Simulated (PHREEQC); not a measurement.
Part of a PHREEQC output (ion-association model, phreeqc.dat) (species under 1e-09 mol/kgw left out):

```
Initial solution 1.

-----------------------------Solution composition------------------------------

	Elements           Molality       Moles

	Al                1.380e-02   1.380e-02
	Cl                2.300e-03   2.300e-03
	N(5)              6.000e-02   6.000e-02
	S(6)              2.070e-02   2.070e-02
	Zn                3.000e-02   3.000e-02

----------------------------Description of solution----------------------------

                                       pH  =   2.898      Charge balance
                                       pe  =   4.000
    Specific Conductance (µS/cm,  80°C)  = 17162
                        Density (g/cm³)  =   0.97845
                               Volume (L)  =   1.03034
                        Activity of water  =   0.998
                 Ionic strength (mol/kgw)  =   1.196e-01
                       Mass of water (kg)  =   1.000e+00
                 Total alkalinity (eq/kg)  =  -2.300e-03
                       Temperature (°C)  =  80.00
                  Electrical balance (eq)  =   1.209e-13
 Percent error, 100*(Cat-|An|)/(Cat+|An|)  =   0.00
                               Iterations  =  12
                                  Total H  = 1.110156e+02
                                  Total O  = 5.576945e+01

----------------------------Distribution of species----------------------------

                                               Log       Log       Log    mole V
   Species          Molality    Activity  Molality  Activity     Gamma  cm³/mol

   H+              1.579e-03   1.265e-03    -2.802    -2.898    -0.096      0.00
   H2O             5.551e+01   9.981e-01     1.744    -0.001     0.000     18.54
Al            1.380e-02
   AlSO4+          8.268e-03   6.137e-03    -2.083    -2.212    -0.129     (0)
   Al+3            4.570e-03   6.220e-04    -2.340    -3.206    -0.866    -44.85
   Al(SO4)2-       5.543e-04   4.115e-04    -3.256    -3.386    -0.129     (0)
   AlOH+2          3.702e-04   1.214e-04    -3.432    -3.916    -0.484    -29.22
   Al(OH)2+        3.251e-05   2.460e-05    -4.488    -4.609    -0.121     (0)
   AlHSO4+2        4.944e-06   1.545e-06    -5.306    -5.811    -0.505     (0)
   Al(OH)3         4.502e-08   4.628e-08    -7.347    -7.335     0.012     (0)
Cl            2.300e-03
   Cl-             1.973e-03   1.440e-03    -2.705    -2.841    -0.137     17.84
   ZnCl+           3.261e-04   2.392e-04    -3.487    -3.621    -0.135     15.75
   ZnCl2           4.230e-07   4.348e-07    -6.374    -6.362     0.012     41.85
   ZnCl3-          1.266e-09   9.286e-10    -8.898    -9.032    -0.135     18.35
N(5)          6.000e-02
   NO3-            6.000e-02   4.285e-02    -1.222    -1.368    -0.146     32.54
S(6)          2.070e-02
   AlSO4+          8.268e-03   6.137e-03    -2.083    -2.212    -0.129     (0)
   SO4-2           5.446e-03   1.709e-03    -2.264    -2.767    -0.503     16.98
   ZnSO4           4.437e-03   4.560e-03    -2.353    -2.341     0.012     16.79
   HSO4-           1.152e-03   8.613e-04    -2.939    -3.065    -0.126     41.75
   Al(SO4)2-       5.543e-04   4.115e-04    -3.256    -3.386    -0.129     (0)
   Zn(SO4)2-2      1.418e-04   4.431e-05    -3.848    -4.354    -0.505     14.18
   AlHSO4+2        4.944e-06   1.545e-06    -5.306    -5.811    -0.505     (0)
Zn            3.000e-02
   Zn+2            2.509e-02   7.962e-03    -1.600    -2.099    -0.499    -27.44
   ZnSO4           4.437e-03   4.560e-03    -2.353    -2.341     0.012     16.79
   ZnCl+           3.261e-04   2.392e-04    -3.487    -3.621    -0.135     15.75
   Zn(SO4)2-2      1.418e-04   4.431e-05    -3.848    -4.354    -0.505     14.18
   ZnCl2           4.230e-07   4.348e-07    -6.374    -6.362     0.012     41.85
   ZnOH+           3.119e-07   2.332e-07    -6.506    -6.632    -0.126     (0)
   ZnCl3-          1.266e-09   9.286e-10    -8.898    -9.032    -0.135     18.35

------------------------------Saturation indices-------------------------------

  Phase               SI** log IAP   log K(353 K,   1 atm)

  Al(OH)3(a)       -2.29      5.49    7.77  Al(OH)3
  Gibbsite         -0.02      5.49    5.51  Al(OH)3
  H2(g)           -14.02    -17.15   -3.13  H2
  H2O(g)           -0.33     -0.00    0.33  H2O
  O2(g)           -40.00    -43.10   -3.11  O2
  Zn(OH)2(e)       -7.80      3.70   11.50  Zn(OH)2

**For a gas, SI = log10(fugacity). Fugacity = pressure * phi / 1 atm.
  For ideal gases, phi = 1.
```

**Question.** What share of the Al does its main species hold, and what mean charge does dissolved Al carry?

**Answer.** AlSO4+ holds 60 % of the Al; over all its species the charge per Al is 1.61.

Precipitation was switched off in this run. Away from 25 °C the constants follow the database's enthalpies or fits; those with neither stay at their 25 °C values. Rows of some solids may be left out of the saturation table. The pe isn't typed and stays at its default of 4, so the indices of metals, sulfur and redox gases mean little. The printed conductance leaves out ions that have no diffusion coefficient in the database. Solids whose constants lack an enthalpy keep their 25 °C log K in the table.
